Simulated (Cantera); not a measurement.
Cantera with NASA thermochemical tables; ideal gases at 1 bar, condensed phases pure. Values are per mole of reaction as written; species without (g) are pure solids or liquids, kept so even where they would boil at 1 bar.

Task: Between 300 and 1500 K, where is each reaction favourable under standard conditions?
- 2 NH3(g) + 8 LiOH = 8 Li(g) + 7 H2O(g) + N2O(g)

Result: 
- 2 NH3(g) + 8 LiOH = 8 Li(g) + 7 H2O(g) + N2O(g): ΔG° is 3058 kJ at 300 K and 1115 kJ at 1500 K; it stays positive (K < 1). ΔH° is 3187 kJ and ΔS° 1381 J/K at 1500 K.
